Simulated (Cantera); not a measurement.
Cantera run:

```python
import numpy as np
import cantera as ct

gas_names = """
    H2 HCL Cs N
""".split()
cond_names = """
    CsCL(a) CsCL(b) CsCL(L) Cs(cr) Cs(L) NH4CL(a) NH4CL(b)
""".split()


# ... load() reads the species with a 1 bar reference pressure and builds the phases ...
species = {s.name: s for s in load("nasa_gas.yaml", gas_names) + load("nasa_condensed.yaml", cond_names)}
# Each term lists the table entries of one substance; the one whose range holds T is used.
reactions = {
    'H2(g) + 2 CsCl = 2 HCl(g) + 2 Cs(g)':
        [(-1, ['H2']), (-2, ['CsCL(a)', 'CsCL(b)', 'CsCL(L)']), (2, ['HCL']), (2, ['Cs'])],
    '4 HCl(g) + N(g) + 3 Cs = 3 CsCl + NH4Cl':
        [(-4, ['HCL']), (-1, ['N']), (-3, ['Cs(cr)', 'Cs(L)']), (3, ['CsCL(a)', 'CsCL(b)', 'CsCL(L)']), (1, ['NH4CL(a)', 'NH4CL(b)'])],
}


def pick(names, T):
    return next(species[n] for n in names if species[n].thermo.min_temp <= T <= species[n].thermo.max_temp)


results = []
for label, terms in reactions.items():
    print(label)
    print("     T/K   dH/kJ  dS/(J/K)   dG/kJ   log10 K")
    for T in [498, 548, 598, 648, 698]:
        used = [(nu, pick(names, T)) for nu, names in terms]
        dH = sum(nu * s.thermo.h(T) for nu, s in used) / 1e6
        dS = sum(nu * s.thermo.s(T) for nu, s in used) / 1e3
        dG = dH - T * dS / 1e3
        logK = -dG * 1e6 / (ct.gas_constant * T * np.log(10))
        results.append((label, T, dH, dS, dG, logK, [s.name for _, s in used]))
        print(f"{T:8g} {dH:8.1f} {dS:8.1f} {dG:8.1f} {logK:8.2f}")
```

Output:

```
H2(g) + 2 CsCl = 2 HCl(g) + 2 Cs(g)
     T/K   dH/kJ  dS/(J/K)   dG/kJ   log10 K
     498    846.4    372.4    660.9   -69.32
     548    844.2    368.2    642.4   -61.23
     598    841.9    364.2    624.1   -54.51
     648    839.5    360.4    606.0   -48.85
     698    837.0    356.7    588.1   -44.01
4 HCl(g) + N(g) + 3 Cs = 3 CsCl + NH4Cl
     T/K   dH/kJ  dS/(J/K)   dG/kJ   log10 K
     498  -1743.3   -756.6  -1366.5   143.33
     548  -1741.6   -753.3  -1328.8   126.65
     598  -1739.4   -749.4  -1291.2   112.78
     648  -1736.6   -745.1  -1253.8   101.07
     698  -1733.5   -740.4  -1216.7    91.05
```

Source: NASA polynomial tables (part measured, part estimated), evaluated in Cantera. Condensed species are held in their standard states even where they would react or evaporate.
